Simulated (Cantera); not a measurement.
**Dilute partial oxidation**

An isothermal, constant-pressure homogeneous reactor starts with 0.555 % C2H6, 2.05 % O2, 97.4 % N2, at 923 K and 1000000 Pa.

Model: GRI-Mech 3.0 (53 species, 325 reactions), integrated in Cantera. Below about 1000 K GRI-Mech 3.0 lacks low-temperature oxidation paths. The temperature is held fixed by assumption; the heat of reaction is taken as removed at once.

```json
[
 {"t (s)": "3.00e-5", "x C2H6": "0.00555", "x O2": "0.0205", "x C2H2": "<1e-12", "x O": "<1e-12", "x H2O": "<1e-12", "x N2O": "<1e-12", "x CH3": "1.04e-11"},
 {"t (s)": "8.42e-5", "x C2H6": "0.00555", "x O2": "0.0205", "x C2H2": "<1e-12", "x O": "<1e-12", "x H2O": "<1e-12", "x N2O": "<1e-12", "x CH3": "2.75e-11"},
 {"t (s)": "0.000236", "x C2H6": "0.00555", "x O2": "0.0205", "x C2H2": "<1e-12", "x O": "<1e-12", "x H2O": "<1e-12", "x N2O": "<1e-12", "x CH3": "6.58e-11"},
 {"t (s)": "0.000662", "x C2H6": "0.00555", "x O2": "0.0205", "x C2H2": "<1e-12", "x O": "<1e-12", "x H2O": "5.28e-12", "x N2O": "<1e-12", "x CH3": "1.24e-10"},
 {"t (s)": "0.00186", "x C2H6": "0.00555", "x O2": "0.0205", "x C2H2": "<1e-12", "x O": "<1e-12", "x H2O": "2.38e-11", "x N2O": "<1e-12", "x CH3": "1.57e-10"},
 {"t (s)": "0.00521", "x C2H6": "0.00555", "x O2": "0.0205", "x C2H2": "<1e-12", "x O": "<1e-12", "x H2O": "8.27e-11", "x N2O": "<1e-12", "x CH3": "1.59e-10"},
 {"t (s)": "0.0146", "x C2H6": "0.00555", "x O2": "0.0205", "x C2H2": "<1e-12", "x O": "<1e-12", "x H2O": "2.76e-10", "x N2O": "<1e-12", "x CH3": "1.58e-10"},
 {"t (s)": "0.0410", "x C2H6": "0.00555", "x O2": "0.0205", "x C2H2": "<1e-12", "x O": "<1e-12", "x H2O": "1.31e-9", "x N2O": "<1e-12", "x CH3": "1.55e-10"},
 {"t (s)": "0.115", "x C2H6": "0.00555", "x O2": "0.0205", "x C2H2": "<1e-12", "x O": "<1e-12", "x H2O": "1.53e-8", "x N2O": "<1e-12", "x CH3": "1.47e-10"},
 {"t (s)": "0.323", "x C2H6": "0.00555", "x O2": "0.0205", "x C2H2": "<1e-12", "x O": "<1e-12", "x H2O": "2.67e-7", "x N2O": "5.76e-12", "x CH3": "1.31e-10"},
 {"t (s)": "0.906", "x C2H6": "0.00555", "x O2": "0.0205", "x C2H2": "9.41e-12", "x O": "<1e-12", "x H2O": "4.40e-6", "x N2O": "3.95e-11", "x CH3": "1.05e-10"},
 {"t (s)": "2.54", "x C2H6": "0.00548", "x O2": "0.0204", "x C2H2": "2.19e-9", "x O": "<1e-12", "x H2O": "7.36e-5", "x N2O": "2.69e-10", "x CH3": "6.86e-11"},
 {"t (s)": "7.13", "x C2H6": "3.02e-9", "x O2": "0.00301", "x C2H2": "1.61e-6", "x O": "7.60e-10", "x H2O": "0.0165", "x N2O": "2.42e-8", "x CH3": "8.84e-10"},
 {"t (s)": "20.0", "x C2H6": "8.85e-12", "x O2": "0.00196", "x C2H2": "8.36e-9", "x O": "3.19e-10", "x H2O": "0.0166", "x N2O": "5.24e-8", "x CH3": "2.67e-11"}
]
```
x: mole fraction; the columns are a selection and need not sum to one.

Equilibrium at this temperature and pressure: C2H6 <1e-12, O2 0.00102, C2H2 <1e-12, O <1e-12, H2O 0.0166, N2O 3.06e-10, CH3 <1e-12 (gas phase only).
